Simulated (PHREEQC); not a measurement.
FeCl3 is added in steps, without added water, to 1 kg of water holding 0.0023 mol/kgw KOH, 3.1e-05 mol/kgw Na2SiO3 and 0.032 mol/kgw Na2CO3, at 25 °C. O2 is buffered at 0.21 atm. No CO2 enters from the air. The run lets Chalcedony, Fe(OH)3(a), Halite, Sylvite precipitate or redissolve, and no other solid.

Base run: PHREEQC, ion-association model, phreeqc.dat. Each further column changes one thing. The table gives H3SiO4- (mol/kgw).

| FeCl3 added (mol) | base | Na2CO3 from 0.032 to 0.0064 mol/kgw | KOH from 0.0023 to 0.00207 mol/kgw | Na2CO3 from 0.032 to 0.0288 mol/kgw | no solid may form |
|---|---|---|---|---|---|
| 0 | 2.94e-5 | 2.96e-5 | 2.94e-5 | 2.94e-5 | 2.94e-5 |
| 0.0048 | 2.19e-5 | 1.40e-9 | 2.17e-5 | 2.09e-5 | 1.81e-5 |
| 0.0112 | 1.37e-6 | 3.58e-12 | 1.12e-6 | 1.07e-7 | 7.36e-7 |
| 0.016 | 1.38e-8 | 3.53e-12 | 1.34e-8 | 7.29e-9 | 5.15e-8 |
| 0.0208 | 1.45e-9 | 2.87e-12 | 1.36e-9 | 9.19e-12 | 1.73e-8 |
| 0.0272 | 4.88e-12 | 1.86e-12 | 4.86e-12 | 4.44e-12 | 5.10e-9 |
| 0.032 | 4.37e-12 | 1.52e-12 | 4.37e-12 | 4.22e-12 | 2.29e-9 |

 In at least one series the solution becomes supersaturated in solids that the run did not let form, among them Fe(OH)3(a).
